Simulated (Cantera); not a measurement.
A Cantera script and what it prints.

```python
import numpy as np
import cantera as ct

gas_names = """
    CHF3 C2F4 C2H4 CF3
""".split()
cond_names = """

""".split()


# ... load() reads the species with a 1 bar reference pressure and builds the phases ...
species = {s.name: s for s in load("nasa_gas.yaml", gas_names) + load("nasa_condensed.yaml", cond_names)}
# Each term lists the table entries of one substance; the one whose range holds T is used.
reactions = {
    '4 CHF3(g) + 3 C2F4(g) = C2H4(g) + 8 CF3(g)':
        [(-4, ['CHF3']), (-3, ['C2F4']), (1, ['C2H4']), (8, ['CF3'])],
}


def pick(names, T):
    return next(species[n] for n in names if species[n].thermo.min_temp <= T <= species[n].thermo.max_temp)


results = []
for label, terms in reactions.items():
    print(label)
    print("     T/K   dH/kJ  dS/(J/K)   dG/kJ   log10 K")
    for T in [723, 823, 923, 1023, 1123, 1223, 1323, 1423, 1523, 1623]:
        used = [(nu, pick(names, T)) for nu, names in terms]
        dH = sum(nu * s.thermo.h(T) for nu, s in used) / 1e6
        dS = sum(nu * s.thermo.s(T) for nu, s in used) / 1e3
        dG = dH - T * dS / 1e3
        logK = -dG * 1e6 / (ct.gas_constant * T * np.log(10))
        results.append((label, T, dH, dS, dG, logK, [s.name for _, s in used]))
        print(f"{T:8g} {dH:8.1f} {dS:8.1f} {dG:8.1f} {logK:8.2f}")
```

It prints:

```
4 CHF3(g) + 3 C2F4(g) = C2H4(g) + 8 CF3(g)
     T/K   dH/kJ  dS/(J/K)   dG/kJ   log10 K
     723   1034.7    392.8    750.7   -54.24
     823   1033.0    390.6    711.5   -45.16
     923   1031.1    388.4    672.6   -38.06
    1023   1029.0    386.2    633.9   -32.36
    1123   1026.8    384.2    595.3   -27.69
    1223   1024.5    382.2    557.0   -23.79
    1323   1022.1    380.3    518.9   -20.49
    1423   1019.6    378.5    480.9   -17.65
    1523   1017.0    376.8    443.2   -15.20
    1623   1014.3    375.1    405.6   -13.05
```

Cantera with NASA thermochemical tables; ideal gases at 1 bar, condensed phases pure. The tables' values for C2F4 are old estimates. Condensed species are held in their standard states even where they would react or evaporate.
